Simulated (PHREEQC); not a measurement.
PHREEQC input (Pitzer model, pitzer.dat):

```
SOLUTION 1
  temp 25
  units mol/kgw
  pH 7 charge
  K 0.079
  B 6.4e-05
  Na 3.2e-05
  Cl 0.023
  Li 0.023
END
```

Output:

```
Initial solution 1.

-----------------------------Solution composition------------------------------

	Elements           Molality       Moles

	B                 6.400e-05   6.400e-05
	Cl                2.300e-02   2.300e-02
	K                 7.900e-02   7.900e-02
	Li                2.300e-02   2.300e-02
	Na                3.200e-05   3.200e-05

----------------------------Description of solution----------------------------

                                       pH  =  12.786      Charge balance
                                       pe  =   4.000
    Specific Conductance (µS/cm,  25°C)  = 20052
                        Density (g/cm³)  =   1.00161
                               Volume (L)  =   1.00380
                        Activity of water  =   0.997
                 Ionic strength (mol/kgw)  =   1.020e-01
                       Mass of water (kg)  =   1.000e+00
                 Total alkalinity (eq/kg)  =   7.903e-02
                       Temperature (°C)  =  25.00
                  Electrical balance (eq)  =  -1.140e-10
 Percent error, 100*(Cat-|An|)/(Cat+|An|)  =  -0.00
                               Iterations  =  13
                         Gamma iterations  =   3
                      Osmotic coefficient  =   0.93310
                         Density of water  =   0.99704
                                  Total H  = 1.110917e+02
                                  Total O  = 5.558544e+01

----------------------------Distribution of species----------------------------

                                                    MacInnes  MacInnes
                                MacInnes       Log       Log       Log    mole V
   Species          Molality    Activity  Molality  Activity     Gamma  cm³/mol

   OH-             7.897e-02   6.163e-02    -1.103    -1.210    -0.108     -3.73
   H+              2.185e-13   1.637e-13   -12.660   -12.786    -0.126      0.00
   H2O             5.551e+01   9.966e-01     1.744    -0.001     0.000     18.07
B             6.400e-05
   B(OH)4-         6.399e-05   4.800e-05    -4.194    -4.319    -0.125     (0)
   B(OH)3          1.392e-08   1.367e-08    -7.856    -7.864    -0.008     39.23
   B3O3(OH)4-      6.413e-19   4.659e-19   -18.193   -18.332    -0.139     (0)
   B4O5(OH)4-2     3.565e-22   9.672e-23   -21.448   -22.014    -0.567     (0)
Cl            2.300e-02
   Cl-             2.300e-02   1.763e-02    -1.638    -1.754    -0.116     18.34
K             7.900e-02
   K+              7.900e-02   6.188e-02    -1.102    -1.208    -0.106      9.24
Li            2.300e-02
   Li+             2.300e-02   1.749e-02    -1.638    -1.757    -0.119     -1.14
Na            3.200e-05
   Na+             3.200e-05   2.475e-05    -4.495    -4.606    -0.112     -1.09

------------------------------Saturation indices-------------------------------

  Phase               SI** log IAP   log K(298 K,   1 atm)

  Borax           -27.57    -15.11   12.46  Na2(B4O5(OH)4):8H2O
  Boric_acid,s     -7.83     -7.86   -0.03  B(OH)3
  H2O(g)           -1.50     -0.00    1.50  H2O
  Halite           -7.94     -6.36    1.58  NaCl
  K2B4O7:4H2O     -22.21     -8.30   13.91  K2B4O7:4H2O
  KB5O8:4H2O      -32.41    -27.74    4.67  KB5O8:4H2O
  NaB5O8:5H2O     -37.03    -31.14    5.89  NaB5O8:5H2O
  NaBO2:4H2O       -9.26      0.31    9.57  NaBO2:4H2O
  Sylvite          -3.86     -2.96    0.90  KCl

**For a gas, SI = log10(fugacity). Fugacity = pressure * phi / 1 atm.
  For ideal gases, phi = 1.
```

Precipitation was switched off in this run. Species that the database lacks are ignored. Rows of some solids may be left out of the saturation table. The pe isn't typed and stays at its default of 4, so the indices of metals, sulfur and redox gases mean little.
